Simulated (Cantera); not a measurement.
Source: NASA polynomial tables (part measured, part estimated), evaluated in Cantera. Values are per mole of reaction as written; species without (g) are pure solids or liquids, kept so even where they would boil at 1 bar.

Task: Between 300 and 748 K, where is each reaction favourable under standard conditions?
- 3 LiCl(g) + 4 NH3(g) → 3 Li(g) + N(g) + 3 NH4Cl

Result: 
- 3 LiCl(g) + 4 NH3(g) → 3 Li(g) + N(g) + 3 NH4Cl: ΔG° is 944 kJ at 300 K and 1159 kJ at 748 K; it stays positive (K < 1). ΔH° is 839 kJ and ΔS° -428 J/K at 748 K.
